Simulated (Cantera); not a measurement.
Cantera run, input and output.

```python
import numpy as np
import cantera as ct

gas = ct.Solution("gri30.yaml")


def delay(T, t_max=10):
    gas.TPX = T, 930000, {'C2H4': 1, 'O2': 2.31, 'N2': 8.68}
    reactor = ct.IdealGasConstPressureReactor(gas, clone=False)
    net = ct.ReactorNet([reactor])
    net.rtol, net.atol = 1e-8, 1e-16
    while net.time < t_max:
        t_old, T_old = net.time, reactor.T
        net.step()
        if reactor.T > T + 400:  # ignition: a rise of 400 K
            return t_old + (T + 400 - T_old) / (reactor.T - T_old) * (net.time - t_old)
    return np.nan


taus = []
for T in [1050, 1125, 1200, 1275, 1350, 1425]:
    taus.append(delay(T))
    print(f"T0 = {T:6g} K   tau = {taus[-1]:.4e} s")
```

Output:

```
T0 =   1050 K   tau = 3.1461e-02 s
T0 =   1125 K   tau = 6.0470e-03 s
T0 =   1200 K   tau = 9.3053e-04 s
T0 =   1275 K   tau = 1.5765e-04 s
T0 =   1350 K   tau = 3.4679e-05 s
T0 =   1425 K   tau = 1.1046e-05 s
```

Cantera simulation using GRI-Mech 3.0 (53 species, 325 reactions); the numbers are that mechanism's predictions, not measurements. GRI-Mech 3.0 was tuned for natural gas; its chemistry of ethylene as a main component is partial and can be far from experiment.
